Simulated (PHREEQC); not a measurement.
PHREEQC input (ion-association model, phreeqc.dat):

```
SOLUTION 1
  temp 40
  units mmol/kgw
  pH 2.45
  pe 8.4
  Na 3.96
  K 0.0234
  Ca 0.669
  Mg 0.12
  Cl 0.627
  S(6) 6.44
  Cu(2) 0.0344
  Fe(3) 0.346
  Zn 0.0199
END
```

Output (species under 1e-10 mol/kgw left out):

```
Initial solution 1.

-----------------------------Solution composition------------------------------

	Elements           Molality       Moles

	Ca                6.690e-04   6.690e-04
	Cl                6.270e-04   6.270e-04
	Cu(2)             3.440e-05   3.440e-05
	Fe(3)             3.460e-04   3.460e-04
	K                 2.340e-05   2.340e-05
	Mg                1.200e-04   1.200e-04
	Na                3.960e-03   3.960e-03
	S(6)              6.440e-03   6.440e-03
	Zn                1.990e-05   1.990e-05

----------------------------Description of solution----------------------------

                                       pH  =   2.450
                                       pe  =   8.400
    Specific Conductance (µS/cm,  40°C)  = 3016
                        Density (g/cm³)  =   0.99287
                               Volume (L)  =   1.00798
                        Activity of water  =   1.000
                 Ionic strength (mol/kgw)  =   1.532e-02
                       Mass of water (kg)  =   1.000e+00
                 Total alkalinity (eq/kg)  =  -6.084e-03
                       Temperature (°C)  =  40.00
                  Electrical balance (eq)  =  -1.407e-03
 Percent error, 100*(Cat-|An|)/(Cat+|An|)  =  -6.87
                               Iterations  =  10
                                  Total H  = 1.110179e+02
                                  Total O  = 5.553203e+01

----------------------------Distribution of species----------------------------

                                               Log       Log       Log    mole V
   Species          Molality    Activity  Molality  Activity     Gamma  cm³/mol

   H+              3.957e-03   3.548e-03    -2.403    -2.450    -0.047      0.00
   H2O             5.551e+01   9.997e-01     1.744    -0.000     0.000     18.16
Ca            6.690e-04
   Ca+2            5.020e-04   3.075e-04    -3.299    -3.512    -0.213    -17.79
   CaSO4           1.616e-04   1.621e-04    -3.792    -3.790     0.002      7.96
   CaHSO4+         5.453e-06   4.801e-06    -5.263    -5.319    -0.055     (0)
Cl            6.270e-04
   Cl-             6.267e-04   5.506e-04    -3.203    -3.259    -0.056     18.38
   FeCl+2          2.508e-07   1.527e-07    -6.601    -6.816    -0.215     (0)
   CuCl+           5.261e-08   4.627e-08    -7.279    -7.335    -0.056     -2.45
   ZnCl+           2.664e-08   2.343e-08    -7.574    -7.630    -0.056     -1.77
   FeCl2+          2.704e-10   2.388e-10    -9.568    -9.622    -0.054     (0)
Cu(2)         3.440e-05
   Cu+2            2.507e-05   1.552e-05    -4.601    -4.809    -0.208    -26.55
   CuSO4           9.281e-06   9.314e-06    -5.032    -5.031     0.002     14.62
   CuCl+           5.261e-08   4.627e-08    -7.279    -7.335    -0.056     -2.45
Fe(3)         3.460e-04
   FeSO4+          2.649e-04   2.340e-04    -3.577    -3.631    -0.054     (0)
   FeOH+2          4.045e-05   2.463e-05    -4.393    -4.609    -0.215     (0)
   Fe(SO4)2-       1.638e-05   1.442e-05    -4.786    -4.841    -0.055     (0)
   Fe+3            1.560e-05   5.841e-06    -4.807    -5.234    -0.427     (0)
   Fe(OH)2+        4.464e-06   3.950e-06    -5.350    -5.403    -0.053     (0)
   FeHSO4+2        3.813e-06   2.291e-06    -5.419    -5.640    -0.221     (0)
   FeCl+2          2.508e-07   1.527e-07    -6.601    -6.816    -0.215     (0)
   Fe2(OH)2+4      6.948e-08   9.050e-09    -7.158    -8.043    -0.885     (0)
   FeCl2+          2.704e-10   2.388e-10    -9.568    -9.622    -0.054     (0)
   Fe(OH)3         2.663e-10   2.672e-10    -9.575    -9.573     0.002     (0)
K             2.340e-05
   K+              2.286e-05   2.007e-05    -4.641    -4.698    -0.057      9.49
   KSO4-           5.446e-07   4.819e-07    -6.264    -6.317    -0.053     34.42
Mg            1.200e-04
   Mg+2            7.713e-05   4.769e-05    -4.113    -4.322    -0.209    -22.07
   MgSO4           4.287e-05   4.303e-05    -4.368    -4.366     0.002      6.30
Na            3.960e-03
   Na+             3.903e-03   3.444e-03    -2.409    -2.463    -0.054     -0.71
   NaSO4-          5.689e-05   5.034e-05    -4.245    -4.298    -0.053     13.87
S(6)          6.440e-03
   SO4-2           4.381e-03   2.664e-03    -2.358    -2.574    -0.216     16.18
   HSO4-           1.475e-03   1.299e-03    -2.831    -2.886    -0.055     41.11
   FeSO4+          2.649e-04   2.340e-04    -3.577    -3.631    -0.054     (0)
   CaSO4           1.616e-04   1.621e-04    -3.792    -3.790     0.002      7.96
   NaSO4-          5.689e-05   5.034e-05    -4.245    -4.298    -0.053     13.87
   MgSO4           4.287e-05   4.303e-05    -4.368    -4.366     0.002      6.30
   Fe(SO4)2-       1.638e-05   1.442e-05    -4.786    -4.841    -0.055     (0)
   CuSO4           9.281e-06   9.314e-06    -5.032    -5.031     0.002     14.62
   ZnSO4           5.851e-06   5.872e-06    -5.233    -5.231     0.002     19.74
   CaHSO4+         5.453e-06   4.801e-06    -5.263    -5.319    -0.055     (0)
   FeHSO4+2        3.813e-06   2.291e-06    -5.419    -5.640    -0.221     (0)
   KSO4-           5.446e-07   4.819e-07    -6.264    -6.317    -0.053     34.42
   Zn(SO4)2-2      1.896e-07   1.139e-07    -6.722    -6.943    -0.221     -2.30
Zn            1.990e-05
   Zn+2            1.383e-05   8.424e-06    -4.859    -5.074    -0.215    -25.99
   ZnSO4           5.851e-06   5.872e-06    -5.233    -5.231     0.002     19.74
   Zn(SO4)2-2      1.896e-07   1.139e-07    -6.722    -6.943    -0.221     -2.30
   ZnCl+           2.664e-08   2.343e-08    -7.574    -7.630    -0.056     -1.77

------------------------------Saturation indices-------------------------------

  Phase               SI** log IAP   log K(313 K,   1 atm)

  Fe(OH)3(a)       -2.77      2.12    4.89  Fe(OH)3
  Goethite          3.62      2.12   -1.51  FeOOH
  Gypsum           -1.49     -6.09   -4.60  CaSO4:2H2O
  H2(g)           -21.78    -24.91   -3.13  H2
  H2O(g)           -1.14     -0.00    1.14  H2O
  Halite           -7.30     -5.72    1.58  NaCl
  Hematite          9.32      4.23   -5.09  Fe2O3
  Jarosite-K       -0.54    -10.85  -10.31  KFe3(SO4)2(OH)6
  O2(g)           -34.96    -37.95   -2.98  O2
  Sylvite          -8.93     -7.96    0.97  KCl
  Zn(OH)2(e)      -11.67     -0.17   11.50  Zn(OH)2

**For a gas, SI = log10(fugacity). Fugacity = pressure * phi / 1 atm.
  For ideal gases, phi = 1.
```

This is a speciation only: nothing precipitates in the calculation. The solution is supersaturated, for example in Hematite (slow to form), Goethite (slow to form), so a real one may precipitate; this is no full list. At this temperature some constants are extrapolated from 25 °C, and those without enthalpy data are left unchanged. Rows of some solids may be left out of the saturation table. The printed conductance leaves out ions that have no diffusion coefficient in the database. Solids whose constants lack an enthalpy keep their 25 °C log K in the table.
